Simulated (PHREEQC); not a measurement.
Part of a PHREEQC output (ion-association model, wateq4f.dat) (species under 1e-09 mol/kgw left out):

```
Initial solution 1.

-----------------------------Solution composition------------------------------

	Elements           Molality       Moles

	As(5)             2.100e-04   2.100e-04
	C(4)              2.500e-02   2.500e-02
	Cu(2)             8.900e-04   8.900e-04
	Na                2.500e-02   2.500e-02
	S(6)              8.900e-04   8.900e-04

----------------------------Description of solution----------------------------

                                       pH  =   7.408      Charge balance
                                       pe  =   4.000
                        Activity of water  =   0.999
                 Ionic strength (mol/kgw)  =   2.587e-02
                       Mass of water (kg)  =   1.000e+00
                 Total alkalinity (eq/kg)  =   2.479e-02
                       Total CO2 (mol/kg)  =   2.500e-02
                       Temperature (°C)  =  75.00
                  Electrical balance (eq)  =   6.848e-13
 Percent error, 100*(Cat-|An|)/(Cat+|An|)  =   0.00
                               Iterations  =  10
                                  Total H  = 1.110354e+02
                                  Total O  = 5.558426e+01

----------------------------Distribution of species----------------------------

                                               Log       Log       Log    mole V
   Species          Molality    Activity  Molality  Activity     Gamma  cm³/mol

   OH-             5.949e-06   4.990e-06    -5.226    -5.302    -0.076     (0)
   H+              4.497e-08   3.907e-08    -7.347    -7.408    -0.061      0.00
   H2O             5.551e+01   9.991e-01     1.744    -0.000     0.000     18.48
As(5)         2.100e-04
   HAsO4-2         1.638e-04   8.299e-05    -3.786    -4.081    -0.295     (0)
   H2AsO4-         4.610e-05   3.889e-05    -4.336    -4.410    -0.074     (0)
   AsO4-3          6.305e-08   1.365e-08    -7.200    -7.865    -0.665     (0)
C(4)          2.500e-02
   HCO3-           2.222e-02   1.890e-02    -1.653    -1.723    -0.070     (0)
   CO2             1.542e-03   1.551e-03    -2.812    -2.809     0.003     (0)
   CuCO3           6.504e-04   6.543e-04    -3.187    -3.184     0.003     (0)
   NaHCO3          2.196e-04   2.209e-04    -3.658    -3.656     0.003     (0)
   NaCO3-          1.430e-04   1.216e-04    -3.845    -3.915    -0.070     (0)
   CO3-2           6.923e-05   3.626e-05    -4.160    -4.441    -0.281     (0)
   Cu(CO3)2-2      5.896e-05   2.987e-05    -4.229    -4.525    -0.295     (0)
   CuHCO3+         3.773e-05   3.183e-05    -4.423    -4.497    -0.074     (0)
Cu(2)         8.900e-04
   CuCO3           6.504e-04   6.543e-04    -3.187    -3.184     0.003     (0)
   Cu(CO3)2-2      5.896e-05   2.987e-05    -4.229    -4.525    -0.295     (0)
   Cu(OH)2         4.564e-05   4.591e-05    -4.341    -4.338     0.003     (0)
   Cu2(OH)2+2      4.477e-05   2.268e-05    -4.349    -4.644    -0.295     (0)
   CuHCO3+         3.773e-05   3.183e-05    -4.423    -4.497    -0.074     (0)
   Cu+2            6.315e-06   3.360e-06    -5.200    -5.474    -0.274     (0)
   CuOH+           1.020e-06   8.593e-07    -5.991    -6.066    -0.075     (0)
   CuSO4           3.891e-07   3.914e-07    -6.410    -6.407     0.003     (0)
Na            2.500e-02
   Na+             2.457e-02   2.078e-02    -1.610    -1.682    -0.073     (0)
   NaHCO3          2.196e-04   2.209e-04    -3.658    -3.656     0.003     (0)
   NaCO3-          1.430e-04   1.216e-04    -3.845    -3.915    -0.070     (0)
   NaSO4-          6.818e-05   5.800e-05    -4.166    -4.237    -0.070     (0)
S(6)          8.900e-04
   SO4-2           8.214e-04   4.244e-04    -3.085    -3.372    -0.287     (0)
   NaSO4-          6.818e-05   5.800e-05    -4.166    -4.237    -0.070     (0)
   CuSO4           3.891e-07   3.914e-07    -6.410    -6.407     0.003     (0)
   HSO4-           6.782e-09   5.732e-09    -8.169    -8.242    -0.073     (0)

------------------------------Saturation indices-------------------------------

  Phase               SI** log IAP   log K(348 K,   1 atm)

  Antlerite         1.55      9.84    8.29  Cu3(OH)4SO4
  As2O5(cr)       -26.11    -18.68    7.43  As2O5
  Azurite           9.26      9.76    0.50  Cu3(OH)2(CO3)2
  Brochantite       3.84     19.18   15.34  Cu4(OH)6SO4
  Chalcanthite     -6.36     -8.85   -2.49  CuSO4:5H2O
  CO2(g)           -0.94     -2.81   -1.87  CO2
  Cu(OH)2           2.31      9.34    7.03  Cu(OH)2
  Cu3(AsO4)2:6w     2.97    -32.15  -35.12  Cu3(AsO4)2:6H2O
  CuCO3            -0.28     -9.91   -9.63  CuCO3
  CuOCuSO4         -7.29      0.50    7.79  CuO:CuSO4
  CuSO4            -9.95     -8.85    1.10  CuSO4
  H2(g)           -22.82    -26.15   -3.34  H2
  H2O(g)           -0.40     -0.00    0.40  H2O
  Langite           6.56     19.18   12.62  Cu4(OH)6SO4:H2O
  Malachite         6.48      9.55    3.07  Cu2(OH)2CO3
  Mirabilite       -7.63     -6.74    0.88  Na2SO4:10H2O
  Nahcolite        -3.25     -3.41   -0.16  NaHCO3
  Natron           -8.16     -7.81    0.35  Na2CO3:10H2O
  O2(g)           -23.16    -26.26   -3.10  O2
  Tenorite          3.33      9.34    6.02  CuO
  Thenardite       -6.50     -6.74   -0.24  Na2SO4
  Thermonatrite    -7.64     -7.81   -0.17  Na2CO3:H2O
  Trona            -8.52    -11.21   -2.69  NaHCO3:Na2CO3:2H2O

**For a gas, SI = log10(fugacity). Fugacity = pressure * phi / 1 atm.
  For ideal gases, phi = 1.
```

### Question
What share of the Cu does its main species hold, and what mean charge does dissolved Cu carry?

### Answer
CuCO3 holds 73 % of the Cu; over all its species the charge per Cu is 0.03.

Precipitation was switched off in this run. The solution is supersaturated, for example in Malachite, Cu(OH)2, so a real one may precipitate; this is no full list. At this temperature some constants are extrapolated from 25 °C, and those without enthalpy data are left unchanged. The database has no arsenate complexes of Cu. Rows of some solids may be left out of the saturation table. The pe isn't typed and stays at its default of 4, so the indices of metals, sulfur and redox gases mean little. Solids whose constants lack an enthalpy keep their 25 °C log K in the table.
